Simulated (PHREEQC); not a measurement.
PHREEQC input (Pitzer model, pitzer.dat):

```
SOLUTION 1
  temp 58
  units mol/kgw
  pH 7 charge
  Cl 1.6
  Na 1.6
  B 0.014
  Si 7.8e-05
END
```

Output:

```
Initial solution 1.

-----------------------------Solution composition------------------------------

	Elements           Molality       Moles

	B                 1.400e-02   1.400e-02
	Cl                1.600e+00   1.600e+00
	Na                1.600e+00   1.600e+00
	Si                7.800e-05   7.800e-05

----------------------------Description of solution----------------------------

                                       pH  =   5.258      Charge balance
                                       pe  =   4.000
    Specific Conductance (µS/cm,  58°C)  = 204699
                        Density (g/cm³)  =   1.04314
                               Volume (L)  =   1.04912
                        Activity of water  =   0.945
                 Ionic strength (mol/kgw)  =   1.600e+00
                       Mass of water (kg)  =   1.000e+00
                 Total alkalinity (eq/kg)  =   1.280e-14
                       Temperature (°C)  =  58.00
                  Electrical balance (eq)  =   2.500e-11
 Percent error, 100*(Cat-|An|)/(Cat+|An|)  =   0.00
                               Iterations  =  13
                         Gamma iterations  =   5
                      Osmotic coefficient  =   0.97299
                         Density of water  =   0.98421
                                  Total H  = 1.110548e+02
                                  Total O  = 5.554853e+01

----------------------------Distribution of species----------------------------

                                                    MacInnes  MacInnes
                                MacInnes       Log       Log       Log    mole V
   Species          Molality    Activity  Molality  Activity     Gamma  cm³/mol

   H+              5.185e-06   5.521e-06    -5.285    -5.258     0.027      0.00
   OH-             2.961e-08   1.482e-08    -7.529    -7.829    -0.301     -0.58
   H2O             5.551e+01   9.452e-01     1.744    -0.024     0.000     18.31
B             1.400e-02
   B(OH)3          1.399e-02   1.373e-02    -1.854    -1.862    -0.008     41.00
   B(OH)4-         5.063e-06   1.356e-06    -5.296    -5.868    -0.572     (0)
   B3O3(OH)4-      7.430e-08   1.555e-08    -7.129    -7.808    -0.679     (0)
   B4O5(OH)4-2     1.078e-11   1.013e-13   -10.967   -12.994    -2.027     (0)
Cl            1.600e+00
   Cl-             1.600e+00   9.360e-01     0.204    -0.029    -0.233     19.48
Na            1.600e+00
   Na+             1.600e+00   1.193e+00     0.204     0.077    -0.127      0.83
Si            7.800e-05
   H4SiO4          7.798e-05   8.963e-05    -4.108    -4.048     0.060     50.15
   H3SiO4-         1.742e-08   6.110e-09    -7.759    -8.214    -0.455     29.58
   H2SiO4-2        3.354e-14   4.412e-16   -13.474   -15.355    -1.881     (0)

------------------------------Saturation indices-------------------------------

  Phase               SI** log IAP   log K(331 K,   1 atm)

  Borax            -9.37      3.10   12.46  Na2(B4O5(OH)4):8H2O
  Boric_acid,s     -1.83     -1.86   -0.03  B(OH)3
  Chalcedony       -0.79     -4.00   -3.21  SiO2
  H2O(g)           -0.77     -0.02    0.75  H2O
  Halite           -1.57      0.05    1.62  NaCl
  NaB5O8:5H2O      -9.82     -3.93    5.89  NaB5O8:5H2O
  NaBO2:4H2O       -6.17      3.40    9.57  NaBO2:4H2O
  Quartz           -0.46     -4.00   -3.54  SiO2
  SiO2(a)          -1.59     -4.00   -2.41  SiO2

**For a gas, SI = log10(fugacity). Fugacity = pressure * phi / 1 atm.
  For ideal gases, phi = 1.
```

This is a speciation only: nothing precipitates in the calculation. Species that the database lacks are ignored. In brines, pH and single-ion activities rest on the MacInnes convention. At this temperature some constants are extrapolated from 25 °C, and those without enthalpy data are left unchanged. Rows of some solids may be left out of the saturation table. The pe isn't typed and stays at its default of 4, so the indices of metals, sulfur and redox gases mean little. Solids whose constants lack an enthalpy keep their 25 °C log K in the table.
